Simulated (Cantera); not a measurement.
A perfectly stirred reactor is fed with C2H4 : O2 : N2 = 1 : 5.26 : 19.8 (molar parts), equivalence ratio 0.57, at 0.420 bar; it is adiabatic with a 350 K inlet, and is followed from long to short residence time, starting on the burning branch (τ in s: 0.032, 0.019, 0.011, 0.0066, 0.0039, 0.0023, 0.0014, 0.0008, 0.00047, 0.00028, 0.00017, 9.8e-05).

Computed with Cantera and GRI-Mech 3.0 (53 species, 325 reactions). GRI-Mech 3.0 was tuned for natural gas; its chemistry of ethylene as a main component is partial and can be far from experiment.

One state of this run: T (K) = 1628; x C2H4 = 5.59e-5; x O2 = 0.0891; x O = 0.00487; x C2H6 = 2.66e-10; x C2H2 = 4.34e-6; x HCO = 2.00e-6. x: mole fraction; the columns are a selection and need not sum to one.

Task: Which value of τ (s) does it belong to?
(A) 0.019
(B) 0.0014
(C) 0.0023
(D) 0.00017

Result: C, 0.0023
